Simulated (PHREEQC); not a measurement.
Part of a PHREEQC output (ion-association model, wateq4f.dat) (species under 1e-09 mol/kgw left out):

```
Initial solution 1.

-----------------------------Solution composition------------------------------

	Elements           Molality       Moles

	Fe(3)             1.700e-01   1.700e-01
	K                 1.920e-01   1.920e-01
	N(5)              5.100e-01   5.100e-01
	P                 1.920e-01   1.920e-01
	S(6)              2.300e-01   2.300e-01

----------------------------Description of solution----------------------------

                                       pH  =   0.771      Charge balance
                                       pe  =   4.000
                        Activity of water  =   0.977
                 Ionic strength (mol/kgw)  =   9.352e-01
                       Mass of water (kg)  =   1.000e+00
                 Total alkalinity (eq/kg)  =  -8.000e-01
                       Temperature (°C)  =  56.00
                  Electrical balance (eq)  =   1.456e-13
 Percent error, 100*(Cat-|An|)/(Cat+|An|)  =   0.00
                               Iterations  =  13
                                  Total H  = 1.118566e+02
                                  Total O  = 5.872431e+01

----------------------------Distribution of species----------------------------

                                               Log       Log       Log    mole V
   Species          Molality    Activity  Molality  Activity     Gamma  cm³/mol

   H+              2.307e-01   1.694e-01    -0.637    -0.771    -0.134      0.00
   H2O             5.551e+01   9.771e-01     1.744    -0.010     0.000     18.29
Fe(3)         1.700e-01
   FeH2PO4+2       1.530e-01   2.639e-02    -0.815    -1.579    -0.763     (0)
   FeSO4+          7.845e-03   4.947e-03    -2.105    -2.306    -0.200     (0)
   FeHSO4+2        7.313e-03   2.553e-03    -2.136    -2.593    -0.457     (0)
   Fe+3            1.201e-03   7.465e-05    -2.920    -4.127    -1.206     (0)
   Fe(SO4)2-       5.101e-04   3.921e-04    -3.292    -3.407    -0.114     (0)
   FeOH+2          9.182e-05   1.452e-05    -4.037    -4.838    -0.801     (0)
   Fe(OH)2+        1.248e-07   8.041e-08    -6.904    -7.095    -0.191     (0)
   Fe2(OH)2+4      1.196e-07   1.778e-09    -6.922    -8.750    -1.828     (0)
   FeHPO4+         4.365e-08   2.828e-08    -7.360    -7.549    -0.189     (0)
K             1.920e-01
   K+              1.857e-01   1.089e-01    -0.731    -0.963    -0.232     (0)
   KSO4-           6.292e-03   4.055e-03    -2.201    -2.392    -0.191     (0)
N(5)          5.100e-01
   NO3-            5.100e-01   2.765e-01    -0.292    -0.558    -0.266     (0)
P             1.920e-01
   FeH2PO4+2       1.530e-01   2.639e-02    -0.815    -1.579    -0.763     (0)
   H3PO4           3.692e-02   4.579e-02    -1.433    -1.339     0.094     (0)
   H2PO4-          2.038e-03   1.313e-03    -2.691    -2.882    -0.191     (0)
   FeHPO4+         4.365e-08   2.828e-08    -7.360    -7.549    -0.189     (0)
   HPO4-2          3.563e-09   5.633e-10    -8.448    -9.249    -0.801     (0)
S(6)          2.300e-01
   HSO4-           1.851e-01   1.133e-01    -0.732    -0.946    -0.213     (0)
   SO4-2           2.238e-02   3.246e-03    -1.650    -2.489    -0.838     (0)
   FeSO4+          7.845e-03   4.947e-03    -2.105    -2.306    -0.200     (0)
   FeHSO4+2        7.313e-03   2.553e-03    -2.136    -2.593    -0.457     (0)
   KSO4-           6.292e-03   4.055e-03    -2.201    -2.392    -0.191     (0)
   Fe(SO4)2-       5.101e-04   3.921e-04    -3.292    -3.407    -0.114     (0)

------------------------------Saturation indices-------------------------------

  Phase               SI** log IAP   log K(329 K,   1 atm)

  Fe(OH)3(a)       -6.74     -1.84    4.89  Fe(OH)3
  Goethite          0.17     -1.83   -2.00  FeOOH
  H2(g)            -9.54    -12.81   -3.27  H2
  H2O(g)           -0.79     -0.01    0.78  H2O
  Hematite          2.48     -3.66   -6.14  Fe2O3
  Jarosite-K       -2.39    -13.76  -11.37  KFe3(SO4)2(OH)6
  JarositeH        -4.38    -13.57   -9.20  (H3O)Fe3(SO4)2(OH)6
  Maghemite       -10.04     -3.66    6.39  Fe2O3
  O2(g)           -54.66    -57.71   -3.05  O2
  Strengite         1.81    -24.73  -26.54  FePO4:2H2O

**For a gas, SI = log10(fugacity). Fugacity = pressure * phi / 1 atm.
  For ideal gases, phi = 1.
```

Task: What share of the P does its main species hold, and what mean charge does dissolved P carry?

Result: FeH2PO4+2 holds 80 % of the P; over all its species the charge per P is 1.58.

This is a speciation only: nothing precipitates in the calculation. Examples of supersaturated solids here: Strengite, Hematite (slow to form). Others may be too. Ionic strength above about 0.7 mol/kgw puts this run outside the model's range. H3PO4, which wateq4f.dat lacks, is added to it with the constant of phreeqc.dat. Away from 25 °C the constants follow the database's enthalpies or fits; those with neither stay at their 25 °C values. Rows of some solids may be left out of the saturation table. The pe isn't typed and stays at its default of 4, so the indices of metals, sulfur and redox gases mean little. Solids whose constants lack an enthalpy keep their 25 °C log K in the table.
